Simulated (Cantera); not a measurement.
A freely propagating, adiabatic, planar premixed flame of C₂H₆ : O₂ : N₂ = 1 : 2.5 : 9.4 (molar parts), unburnt at 300 K and 1.97 atm; mixture-averaged transport, grid criteria slope 0.08 and curve 0.16, no radiation.

Computed with Cantera and GRI-Mech 3.0 (53 species, 325 reactions). Burning velocities carry a grid error of a few per cent, more on coarse grids.

Predict: laminar burning velocity; thermal thickness; peak x(C₂H).


* **laminar burning velocity**: 20.4 cm/s
* **thermal thickness**: 0.340 mm
* **peak x(C₂H)**: 2.12e-6
